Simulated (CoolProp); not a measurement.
A single-stage vapour-compression cycle with the fluid: evaporating at 236.15 K (dew point), condensing at 258.15 K (bubble point), superheat 8 K, subcooling 8 K, compressor efficiency 0.85, no pressure losses. The same conditions are run with several fluids, on thermodynamics alone (safety and materials aside).

Values from CoolProp's reference Helmholtz-energy equation of state of each fluid (R227EA: Lemmon 2016; propylene: Lemmon 2013; isobutene: Lemmon 2005; R1123: Akasaka 2020; R125: Lemmon 2005; CH3F (R41): Lemmon 2006).

```tsv
fluid	cooling COP	pressure ratio	discharge temperature (K)	refrigerating effect (kJ/kg)	volumetric capacity (kJ/m³)
R227EA	8.90	2.84	266.2	131	424
propylene	8.71	2.26	280.7	406	1410
isobutene	8.86	2.78	276.9	400	295
R1123	8.61	2.23	278.3	194	2580
R125	8.75	2.39	271.4	147	1560
CH3F (R41)	8.22	2.07	294.5	401	4880
```
